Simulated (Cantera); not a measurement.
Feed: 1 mol (CH3)2SiCl2, 0.017 mol C2H4, a varied amount of H2, at 1.90 mbar.

These are equilibrium values from Cantera (NASA tables, ideal gas, pure condensed phases), not measurements of a reactor. Candidate condensed phases: C, C6H6, C7H8, C8H18, Si, SiC; 109 gas species. The feed counts by its element totals alone. The tables' values for SiCl3 are old estimates. Rates play no part.

Problem. What condenses at these points (T in °C, n(H2) in mol): (1625, 900); (1725, 1000); (1725, 900); (1525, 250); (1125, 790); (2125, 250)?

Solution. 
```csv
T (°C),n(H2) in mol,condensed phases,Si condensed (%)
1625,900,C + SiC,75.8
1725,1000,C,0.0
1725,900,C,0.0
1525,250,C + SiC,98.8
1125,790,C + SiC,100.0
2125,250,gas only,0.0
```
